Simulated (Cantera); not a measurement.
A closed system holds: 1 mol CF₄, 0.33 mol F₂, equilibrated at 0.100 bar.

Cantera equilibrium calculation (NASA polynomials, part measured and part estimated; ideal gas, pure solids and liquids). Candidate condensed phases: C; 13 gas species. Gases not in the tables: C₂F₆ and larger saturated fluorocarbons. The numbers say what is thermodynamically allowed, not how fast it happens. All values below are at 2727 °C.

Base state: F 0.742, CF₂ 0.201, CF 0.0519, CF₃ 0.00224, CF₄ 0.00100, C₃ 0.000687, C 0.000306, C₂ 0.000116 (mole fractions); condensed: gas only.

### Question
What changes in the equilibrium state with this change: F₂ from 0.33 to 0.08 mol?

### Answer
```csv
species,before,after
F,0.742,0.707
CF₂,0.201,0.227
CF,0.0519,0.0613
C₅,4.59e-6,1.36e-5
C₃,0.000687,0.00132
C₂,0.000116,0.000178
C₂F₂,6.82e-5,9.54e-5
C,0.000306,0.000380
```

### Question
What changes in the equilibrium state with this change: pressure from 0.100 bar to 13.3 mbar?

### Answer
| species | before | after |
|---|---|---|
| F | 0.742 | 0.826 |
| CF | 0.0519 | 0.0926 |
| CF₂ | 0.201 | 0.0533 |
| C₃ | 0.000687 | 0.0213 |
| CF₄ | 0.00100 | 5.85e-6 |
| C₅ | 4.59e-6 | 0.000365 |
| C₄ | 1.40e-6 | 6.96e-5 |

### Question
What changes in the equilibrium state with this change: pressure from 0.100 bar to 32.0 mbar?

### Answer
```csv
species,before,after
F,0.742,0.783
CF₂,0.201,0.116
CF,0.0519,0.0887
C₅,4.59e-6,0.000161
C₄,1.40e-6,3.03e-5
CF₄,0.00100,6.59e-5
C₃,0.000687,0.00915
C₂,0.000116,0.000949
```
